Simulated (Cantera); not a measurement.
Source: NASA polynomial tables (part measured, part estimated), evaluated in Cantera. Values are per mole of reaction as written; species without (g) are pure solids or liquids, kept so even where they would boil at 1 bar.

7 TiO(g) + 3 TiCl4 → Ti4O7 + 6 TiCl2, with ΔH° = -4465.8 kJ and ΔS° = -1669.0 J/K at 300 K.

How far is the shortcut ΔG° ≈ ΔH°(300 K) − T·ΔS°(300 K) from the full temperature-dependent value at 350, 375, 400, 425, 450, 475, 500 K?


```
T (K)  shortcut (kJ)  full (kJ)  difference (kJ)  difference in log10 K
-----  -------------  ---------  ---------------  ---------------------
350          -3881.6    -3881.5             -0.1                   0.01
375          -3839.9    -3839.7             -0.2                   0.03
400          -3798.2    -3797.8             -0.3                   0.04
425          -3756.4    -3756.0             -0.4                   0.05
450          -3714.7    -3714.2             -0.5                   0.06
475          -3673.0    -3672.4             -0.6                   0.06
500          -3631.3    -3630.7             -0.6                   0.06
```
The shortcut ignores the heat-capacity change of the reaction.
